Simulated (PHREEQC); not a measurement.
**Hard or scaling water (model solution)**

Consider water at 12 °C with 0.0012 mol MgCl2, 0.077 mol Na2CO3 and 0.00029 mol MgSO4 per kg of water. Closed to the air; pH follows from the charge balance.

Computed with PHREEQC (Pitzer model, pitzer.dat).

**Question.** Give the saturation index SI = log(IAP/K) of Thenardite (Na2SO4), Mirabilite (Na2SO4:10H2O), Magnesite (MgCO3), Halite (NaCl), before anything precipitates. Which could form?

**Answer.** Thenardite -5.85; Mirabilite -4.24; Magnesite +1.94; Halite -5.28. Supersaturated: Magnesite. (pH 11.59.)

Constants without temperature data keep their 25 °C values here.
